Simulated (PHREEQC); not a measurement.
PHREEQC input (ion-association model, wateq4f.dat):

```
SOLUTION 1
  temp 25
  units mol/kgw
  pH 7 charge
  S(6) 0.195
  Fe(3) 0.13
END
```

Output (species under 1e-08 mol/kgw left out):

```
Initial solution 1.

-----------------------------Solution composition------------------------------

	Elements           Molality       Moles

	Fe(3)             1.300e-01   1.300e-01
	S(6)              1.950e-01   1.950e-01

----------------------------Description of solution----------------------------

                                       pH  =   2.509      Charge balance
                                       pe  =   4.000
                        Activity of water  =   0.997
                 Ionic strength (mol/kgw)  =   2.109e-01
                       Mass of water (kg)  =   1.000e+00
                 Total alkalinity (eq/kg)  =  -2.600e-01
                       Temperature (°C)  =  25.00
                  Electrical balance (eq)  =  -1.620e-13
 Percent error, 100*(Cat-|An|)/(Cat+|An|)  =  -0.00
                               Iterations  =  15
                                  Total H  = 1.110350e+02
                                  Total O  = 5.629750e+01

----------------------------Distribution of species----------------------------

                                               Log       Log       Log    mole V
   Species          Molality    Activity  Molality  Activity     Gamma  cm³/mol

   H+              3.893e-03   3.097e-03    -2.410    -2.509    -0.099      0.00
   H2O             5.551e+01   9.969e-01     1.744    -0.001     0.000     18.07
Fe(3)         1.300e-01
   FeSO4+          8.846e-02   6.505e-02    -1.053    -1.187    -0.134     (0)
   Fe(SO4)2-       2.593e-02   1.930e-02    -1.586    -1.714    -0.128     (0)
   Fe+3            3.428e-03   4.374e-04    -2.465    -3.359    -0.894     (0)
   FeOH+2          3.110e-03   9.092e-04    -2.507    -3.041    -0.534     (0)
   Fe2(OH)2+4      2.507e-03   2.225e-05    -2.601    -4.653    -2.052     (0)
   FeHSO4+2        1.757e-03   5.394e-04    -2.755    -3.268    -0.513     (0)
   Fe3(OH)4+5      7.239e-04   4.505e-07    -3.140    -6.346    -3.206     (0)
   Fe(OH)2+        1.305e-04   9.692e-05    -3.885    -4.014    -0.129     (0)
S(6)          1.950e-01
   FeSO4+          8.846e-02   6.505e-02    -1.053    -1.187    -0.134     (0)
   SO4-2           4.729e-02   1.356e-02    -1.325    -1.868    -0.542     (0)
   Fe(SO4)2-       2.593e-02   1.930e-02    -1.586    -1.714    -0.128     (0)
   HSO4-           5.630e-03   4.083e-03    -2.249    -2.389    -0.140     (0)
   FeHSO4+2        1.757e-03   5.394e-04    -2.755    -3.268    -0.513     (0)

------------------------------Saturation indices-------------------------------

  Phase               SI** log IAP   log K(298 K,   1 atm)

  Fe(OH)3(a)       -0.73      4.16    4.89  Fe(OH)3
  Goethite          5.17      4.17   -1.00  FeOOH
  H2(g)           -13.02    -16.17   -3.15  H2
  H2O(g)           -1.51     -0.00    1.51  H2O
  Hematite         12.34      8.33   -4.01  Fe2O3
  JarositeH         4.11     -1.28   -5.39  (H3O)Fe3(SO4)2(OH)6
  Maghemite         1.95      8.33    6.39  Fe2O3
  O2(g)           -57.15    -60.05   -2.89  O2

**For a gas, SI = log10(fugacity). Fugacity = pressure * phi / 1 atm.
  For ideal gases, phi = 1.
```

No solid was allowed to form. Examples of supersaturated solids here: Hematite (slow to form), Goethite (slow to form). Others may be too. Complexes and solids missing from the database can't appear. Rows of some solids may be left out of the saturation table. The pe isn't typed and stays at its default of 4, so the indices of metals, sulfur and redox gases mean little.
